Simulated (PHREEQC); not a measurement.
PHREEQC input (ion-association model, phreeqc.dat):

```
SOLUTION 1
  temp 73
  units mol/kgw
  pH 7 charge
  N(5) 0.156
  Cu(2) 0.078
  Cl 0.000138
  Zn 6.9e-05
  S(6) 0.0094
  Na 0.0188
END
```

Output (species under 1e-12 mol/kgw left out):

```
Initial solution 1.

-----------------------------Solution composition------------------------------

	Elements           Molality       Moles

	Cl                1.380e-04   1.380e-04
	Cu(2)             7.800e-02   7.800e-02
	N(5)              1.560e-01   1.560e-01
	Na                1.880e-02   1.880e-02
	S(6)              9.400e-03   9.400e-03
	Zn                6.900e-05   6.900e-05

----------------------------Description of solution----------------------------

                                       pH  =   3.775      Charge balance
                                       pe  =   4.000
    Specific Conductance (µS/cm,  73°C)  = 32483
                        Density (g/cm³)  =   0.98842
                               Volume (L)  =   1.02789
                        Activity of water  =   0.996
                 Ionic strength (mol/kgw)  =   2.412e-01
                       Mass of water (kg)  =   1.000e+00
                 Total alkalinity (eq/kg)  =  -1.318e-15
                       Temperature (°C)  =  73.00
                  Electrical balance (eq)  =  -5.133e-14
 Percent error, 100*(Cat-|An|)/(Cat+|An|)  =  -0.00
                               Iterations  =   7
                                  Total H  = 1.110130e+02
                                  Total O  = 5.601211e+01

----------------------------Distribution of species----------------------------

                                               Log       Log       Log    mole V
   Species          Molality    Activity  Molality  Activity     Gamma  cm³/mol

   H+              2.165e-04   1.677e-04    -3.665    -3.775    -0.111      0.00
   OH-             1.658e-09   1.109e-09    -8.780    -8.955    -0.175     -3.40
   H2O             5.551e+01   9.956e-01     1.744    -0.002     0.000     18.46
Cl            1.380e-04
   Cl-             9.781e-05   6.638e-05    -4.010    -4.178    -0.168     18.30
   CuCl+           4.016e-05   2.740e-05    -4.396    -4.562    -0.166     -5.77
   ZnCl+           2.584e-08   1.763e-08    -7.588    -7.754    -0.166     12.89
   CuCl2           1.445e-09   1.527e-09    -8.840    -8.816     0.024     63.97
   ZnCl2           1.369e-12   1.447e-12   -11.864   -11.840     0.024     46.40
Cu(2)         7.800e-02
   Cu+2            7.253e-02   2.025e-02    -1.139    -1.693    -0.554    -26.58
   CuSO4           5.140e-03   5.434e-03    -2.289    -2.265     0.024     16.63
   Cu2(OH)2+2      1.451e-04   3.837e-05    -3.838    -4.416    -0.578     (0)
   CuCl+           4.016e-05   2.740e-05    -4.396    -4.562    -0.166     -5.77
   CuOH+           1.763e-06   1.203e-06    -5.754    -5.920    -0.166     (0)
   Cu(OH)2         1.411e-08   1.492e-08    -7.850    -7.826     0.024     (0)
   CuCl2           1.445e-09   1.527e-09    -8.840    -8.816     0.024     63.97
N(5)          1.560e-01
   NO3-            1.560e-01   1.020e-01    -0.807    -0.991    -0.184     32.52
Na            1.880e-02
   Na+             1.868e-02   1.338e-02    -1.729    -1.874    -0.145      0.51
   NaSO4-          1.204e-04   8.606e-05    -3.919    -4.065    -0.146     14.94
S(6)          9.400e-03
   CuSO4           5.140e-03   5.434e-03    -2.289    -2.265     0.024     16.63
   SO4-2           4.059e-03   9.876e-04    -2.392    -3.005    -0.614     18.21
   NaSO4-          1.204e-04   8.606e-05    -3.919    -4.065    -0.146     14.94
   HSO4-           7.548e-05   5.413e-05    -4.122    -4.267    -0.144     42.00
   ZnSO4           4.799e-06   5.073e-06    -5.319    -5.295     0.024     17.16
   Zn(SO4)2-2      1.120e-07   2.962e-08    -6.951    -7.528    -0.578     12.67
Zn            6.900e-05
   Zn+2            6.406e-05   1.594e-05    -4.193    -4.798    -0.604    -26.69
   ZnSO4           4.799e-06   5.073e-06    -5.319    -5.295     0.024     17.16
   Zn(SO4)2-2      1.120e-07   2.962e-08    -6.951    -7.528    -0.578     12.67
   ZnCl+           2.584e-08   1.763e-08    -7.588    -7.754    -0.166     12.89
   ZnOH+           3.330e-09   2.388e-09    -8.478    -8.622    -0.144     (0)
   ZnCl2           1.369e-12   1.447e-12   -11.864   -11.840     0.024     46.40

------------------------------Saturation indices-------------------------------

  Phase               SI** log IAP   log K(346 K,   1 atm)

  H2(g)           -15.75    -18.88   -3.13  H2
  H2O(g)           -0.46     -0.00    0.46  H2O
  Halite           -7.65     -6.05    1.60  NaCl
  O2(g)           -38.19    -41.28   -3.09  O2
  Zn(OH)2(e)       -8.75      2.75   11.50  Zn(OH)2

**For a gas, SI = log10(fugacity). Fugacity = pressure * phi / 1 atm.
  For ideal gases, phi = 1.
```

Precipitation was switched off in this run. Complexes and solids missing from the database can't appear. Away from 25 °C the constants follow the database's enthalpies or fits; those with neither stay at their 25 °C values. Rows of some solids may be left out of the saturation table. The pe isn't typed and stays at its default of 4, so the indices of metals, sulfur and redox gases mean little. Solids whose constants lack an enthalpy keep their 25 °C log K in the table.
